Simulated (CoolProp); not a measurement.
A single-stage vapour-compression cycle with the fluid: evaporating at 323.15 K (dew point), condensing at 366.15 K (bubble point), superheat 8 K, subcooling 8 K, compressor efficiency 0.7, no pressure losses. The same conditions are run with several fluids, on thermodynamics alone (safety and materials aside).

Values from CoolProp's reference Helmholtz-energy equation of state of each fluid (n-pentane: Thol 2019; ethanol: Schroeder 2014; R1336mzz(E): Akasaka 2023; c-C4F8 (RC318): Platzer 1990; 1-butene: Lemmon 2005; R1233zd(E): Akasaka 2022). The equations of Platzer and Polt are older, rougher fits.

Problem. Rank n-pentane, ethanol, R1336mzz(E), c-C4F8 (RC318), 1-butene, R1233zd(E) by cooling COP, highest first.

Solution. ethanol (4.85), n-pentane (4.58), R1233zd(E) (4.53), 1-butene (4.38), R1336mzz(E) (4.14), c-C4F8 (RC318) (3.65)

```json
[
 {"fluid": "n-pentane", "pressure ratio": "3.17", "discharge temperature (K)": "368.8", "refrigerating effect (kJ/kg)": "272", "volumetric capacity (kJ/m³)": "1200"},
 {"fluid": "ethanol", "pressure ratio": "5.96", "discharge temperature (K)": "431.3", "refrigerating effect (kJ/kg)": "805", "volumetric capacity (kJ/m³)": "401"},
 {"fluid": "R1336mzz(E)", "pressure ratio": "2.98", "discharge temperature (K)": "370.8", "refrigerating effect (kJ/kg)": "90.4", "volumetric capacity (kJ/m³)": "2650"},
 {"fluid": "c-C4F8 (RC318)", "pressure ratio": "2.74", "discharge temperature (K)": "366.2", "refrigerating effect (kJ/kg)": "55.5", "volumetric capacity (kJ/m³)": "3090"},
 {"fluid": "1-butene", "pressure ratio": "2.62", "discharge temperature (K)": "377.8", "refrigerating effect (kJ/kg)": "255", "volumetric capacity (kJ/m³)": "3540"},
 {"fluid": "R1233zd(E)", "pressure ratio": "3.04", "discharge temperature (K)": "376.5", "refrigerating effect (kJ/kg)": "139", "volumetric capacity (kJ/m³)": "2110"}
]
```

The compression ends wet for: c-C4F8 (RC318).
